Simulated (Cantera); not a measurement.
Feed: 1 mol Si(CH3)4, 0.075 mol C2H4, 370 mol H2.

Method: chemical equilibrium by Gibbs-energy minimisation in Cantera with the NASA 1993 tables (ideal gas, pure condensed phases). Candidate condensed phases: C, C6H6, C7H8, C8H18, Si, SiC; 87 gas species. Rates play no part.

Task: What condenses at these points (T in K, P in Pa): (2223, 320); (1523, 100); (2023, 100); (1023, 1000); (1123, 32000); (1223, 100)?

Result: 
| T (K) | P in Pa | condensed phases | Si condensed (%) |
|---|---|---|---|
| 2223 | 320 | C | 0.0 |
| 1523 | 100 | C + SiC | 100.0 |
| 2023 | 100 | C | 0.0 |
| 1023 | 1000 | C + SiC | 100.0 |
| 1123 | 32000 | SiC | 100.0 |
| 1223 | 100 | C + SiC | 100.0 |
